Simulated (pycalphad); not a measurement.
CALPHAD calculation (pycalphad, COST 507 light-alloy database (1999)), 1 atm. These are 1990s assessments: newer ones move some temperatures and phases. Amounts are mole fractions of atoms. Diffusion is slow at the low end, where real alloys seldom reach equilibrium.

Give the equilibrium state of Mn-59.1Si (at.%) at 550 K.


```
T = 550.00 K, P = 101325 Pa, N = 1 mol of atoms
G = -40258 J/mol, H = -16876 J/mol, S = 42.51 J/(mol K)  (SER reference)
chemical potentials (J/mol): Mn -74360, Si -16659
phase             fraction      x(Mn)      x(Si)
MN11SI19            0.6825     0.3667     0.6333
MNSI                0.3175     0.5000     0.5000
```

Give the equilibrium state of Mn-59.1Si (at.%) at 1430 K.

liquid, fraction 0.678, with 63.4 Si at.%; MNSI, fraction 0.322, with 50.0 Si at.%.

Database names, with the compositions (at.%) that they take in these runs: MNSI: Mn 50 Si 50; MN11SI19: Si 63 Mn 37.
